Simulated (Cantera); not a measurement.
Stirred combustor or abatement burner

A perfectly stirred reactor is fed with C₂H₆ : O₂ : N₂ = 1 : 6.14 : 20.3 (molar parts), equivalence ratio 0.57, at 17.0 bar; it is adiabatic with a 750 K inlet, and is followed from long to short residence time, starting on the burning branch (τ in s: 0.13, 0.044, 0.015, 0.0054, 0.0019, 0.00066, 0.00023, 8.1e-05, 2.8e-05, 9.9e-06, 3.5e-06).

Computed with Cantera and GRI-Mech 3.0 (53 species, 325 reactions). The pressure lies above the range GRI-Mech 3.0 was tuned for (to about 10 atm).

```tsv
τ (s)	T (K)	x C₂H₆	x O₂	x O	x H₂O₂	x C₂H	x C₂H₂
0.13	2102	3.89e-8	0.0930	0.000106	3.45e-7	2.01e-10	1.04e-7
0.044	2104	1.12e-7	0.0936	0.000110	3.51e-7	5.85e-10	2.94e-7
0.015	2105	3.21e-7	0.0940	0.000117	3.61e-7	1.68e-9	8.19e-7
0.0054	2104	8.56e-7	0.0941	0.000132	3.81e-7	4.43e-9	2.05e-6
0.0019	2100	2.23e-6	0.0943	0.000169	4.32e-7	1.13e-8	4.69e-6
0.00066	2092	5.51e-6	0.0946	0.000255	5.43e-7	2.61e-8	9.15e-6
0.00023	2075	1.30e-5	0.0953	0.000424	7.51e-7	5.24e-8	1.52e-5
8.1e-5	2044	3.03e-5	0.0968	0.000691	1.10e-6	8.95e-8	2.28e-5
2.8e-5	1977	8.26e-5	0.101	0.000968	1.73e-6	1.28e-7	3.53e-5
9.9e-6	750	0.0364	0.224	<1e-12	<1e-12	<1e-12	<1e-12
3.5e-6	750	0.0364	0.224	<1e-12	<1e-12	<1e-12	<1e-12
```
x: mole fraction; the columns are a selection and need not sum to one.
